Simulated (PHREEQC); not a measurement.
Part of a PHREEQC output (ion-association model, phreeqc.dat) (species under 1e-09 mol/kgw left out):

```
Initial solution 1.

-----------------------------Solution composition------------------------------

	Elements           Molality       Moles

	B                 5.900e-03   5.900e-03
	F                 5.620e-02   5.620e-02
	N(5)              7.400e-05   7.400e-05
	Si                8.700e-03   8.700e-03

----------------------------Description of solution----------------------------

                                       pH  =   1.827      Charge balance
                                       pe  =   4.000
    Specific Conductance (µS/cm,  25°C)  = 5341
                        Density (g/cm³)  =   0.99816
                               Volume (L)  =   1.00353
                        Activity of water  =   0.999
                 Ionic strength (mol/kgw)  =   2.387e-02
                       Mass of water (kg)  =   1.000e+00
                 Total alkalinity (eq/kg)  =  -5.627e-02
                       Temperature (°C)  =  25.00
                  Electrical balance (eq)  =   1.103e-11
 Percent error, 100*(Cat-|An|)/(Cat+|An|)  =   0.00
                               Iterations  =  11
                                  Total H  = 1.110503e+02
                                  Total O  = 5.552348e+01

----------------------------Distribution of species----------------------------

                                               Log       Log       Log    mole V
   Species          Molality    Activity  Molality  Activity     Gamma  cm³/mol

   H+              1.688e-02   1.491e-02    -1.773    -1.827    -0.054      0.00
   H2O             5.551e+01   9.994e-01     1.744    -0.000     0.000     18.07
B             5.900e-03
   H3BO3           3.266e-03   3.284e-03    -2.486    -2.484     0.002     39.23
   BF4-            2.340e-03   2.017e-03    -2.631    -2.695    -0.065     (0)
   BF3OH-          2.181e-04   1.880e-04    -3.661    -3.726    -0.065     (0)
   BF2(OH)2-       7.556e-05   6.512e-05    -4.122    -4.186    -0.065     (0)
   BF(OH)3-        2.678e-07   2.308e-07    -6.572    -6.637    -0.065     (0)
F             5.620e-02
   SiF6-2          6.983e-03   3.914e-03    -2.156    -2.407    -0.251     43.04
   HF              3.925e-03   3.946e-03    -2.406    -2.404     0.002     12.50
   BF4-            2.340e-03   2.017e-03    -2.631    -2.695    -0.065     (0)
   BF3OH-          2.181e-04   1.880e-04    -3.661    -3.726    -0.065     (0)
   F-              2.059e-04   1.765e-04    -3.686    -3.753    -0.067     -1.20
   BF2(OH)2-       7.556e-05   6.512e-05    -4.122    -4.186    -0.065     (0)
   HF2-            3.102e-06   2.673e-06    -5.508    -5.573    -0.065     22.18
   BF(OH)3-        2.678e-07   2.308e-07    -6.572    -6.637    -0.065     (0)
N(5)          7.400e-05
   NO3-            7.400e-05   6.322e-05    -4.131    -4.199    -0.068     29.61
Si            8.700e-03
   SiF6-2          6.983e-03   3.914e-03    -2.156    -2.407    -0.251     43.04
   H4SiO4          1.717e-03   1.727e-03    -2.765    -2.763     0.002     52.08

------------------------------Saturation indices-------------------------------

  Phase               SI** log IAP   log K(298 K,   1 atm)

  Chalcedony        0.79     -2.76   -3.55  SiO2
  H2(g)           -11.70    -14.80   -3.10  H2
  H2O(g)           -1.50     -0.00    1.50  H2O
  O2(g)           -59.88    -62.77   -2.89  O2
  Quartz            1.22     -2.76   -3.98  SiO2
  SiO2(a)          -0.05     -2.76   -2.71  SiO2

**For a gas, SI = log10(fugacity). Fugacity = pressure * phi / 1 atm.
  For ideal gases, phi = 1.
```

What share of the B does its main species hold, and what mean charge does dissolved B carry?

H3BO3 holds 55 % of the B; over all its species the charge per B is -0.45.

Precipitation was switched off in this run. The solution is supersaturated, for example in Quartz (slow to form), Chalcedony (slow to form), so a real one may precipitate; this is no full list. SiF6-2 is the database's only silicon fluoride. Real BF4- forms and hydrolyses slowly; the run takes it at equilibrium. Rows of some solids may be left out of the saturation table. The pe isn't typed and stays at its default of 4, so the indices of metals, sulfur and redox gases mean little. The printed conductance leaves out ions that have no diffusion coefficient in the database.
